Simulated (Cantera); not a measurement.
PbO + CO + N₂ + CH₄ (carbothermic reduction)

A closed system holds: 1 mol PbO, 0.91 mol CO, 10 mol N₂, 5.7 mol CH₄, equilibrated at 1.60 mbar.

These are equilibrium values from Cantera (NASA tables, ideal gas, pure condensed phases), not measurements of a reactor. Candidate condensed phases: C, C₆H₆, C₇H₈, C₈H₁₈, H₂O, Pb, PbO, PbO₂, Pb₃O₄; 139 gas species. Kinetics and transport are ignored.

From 1575 K to 2075 K the condensed part is C(graphite). The main Pb-bearing gas is Pb throughout.

| T (K) | log p H₂ | log p N₂ | log p CO | log p H | log p Pb | n C(graphite) |
|---|---|---|---|---|---|---|
| 1575 | -3.13 | -3.18 | -3.90 | -5.94 | -4.18 | 4.68 |
| 1625 | -3.13 | -3.18 | -3.90 | -5.71 | -4.18 | 4.67 |
| 1675 | -3.13 | -3.18 | -3.90 | -5.50 | -4.18 | 4.66 |
| 1725 | -3.13 | -3.18 | -3.90 | -5.30 | -4.18 | 4.65 |
| 1775 | -3.13 | -3.18 | -3.90 | -5.10 | -4.18 | 4.64 |
| 1825 | -3.13 | -3.18 | -3.90 | -4.92 | -4.18 | 4.62 |
| 1875 | -3.13 | -3.19 | -3.90 | -4.75 | -4.18 | 4.60 |
| 1925 | -3.14 | -3.19 | -3.90 | -4.59 | -4.19 | 4.57 |
| 1975 | -3.14 | -3.19 | -3.91 | -4.44 | -4.19 | 4.54 |
| 2025 | -3.15 | -3.19 | -3.91 | -4.29 | -4.19 | 4.50 |
| 2075 | -3.16 | -3.20 | -3.91 | -4.15 | -4.19 | 4.46 |
log p: log10 of the partial pressure in bar; n: condensed amount in mol.
